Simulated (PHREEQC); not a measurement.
NaOH is added in steps, without added water, to 1 kg of water holding 4 mol/kgw MgCl2, at 11 °C. The system is closed to CO2. No solid was allowed to form.

Base run: PHREEQC, Pitzer model, pitzer.dat. Each further column changes one thing. The table gives pH.

| NaOH added (mol) | base | MgCl2 from 4 to 2 mol/kgw | diluted 2-fold with water |
|---|---|---|---|
| 0 | 3.95 | 5.41 | 5.41 |
| 0.25 | 9.22 | 11.11 | 11.11 |
| 0.625 | 9.72 | 11.72 | 11.72 |
| 0.875 | 9.94 | 12.03 | 12.03 |
| 1.25 | 10.22 | 12.46 | 12.46 |
| 1.5 | 10.39 | 12.75 | 12.75 |
| 1.875 | 10.64 | 13.20 | 13.20 |
| 2.125 | 10.80 | 13.48 | 13.48 |
| 2.5 | 11.06 | 13.81 | 13.81 |
| 2.75 | 11.25 | 13.99 | 13.99 |
| 3.125 | 11.56 | 14.20 | 14.20 |
| 3.375 | 11.82 | 14.32 | 14.32 |
| 3.75 | 12.35 | 14.48 | 14.48 |
| 4 | 12.96 | 14.57 | 14.57 |

In at least one series the solution becomes supersaturated in solids that the run did not let form, among them Brucite. In brines, pH and single-ion activities rest on the MacInnes convention. Away from 25 °C the constants follow the database's enthalpies or fits; those with neither stay at their 25 °C values.
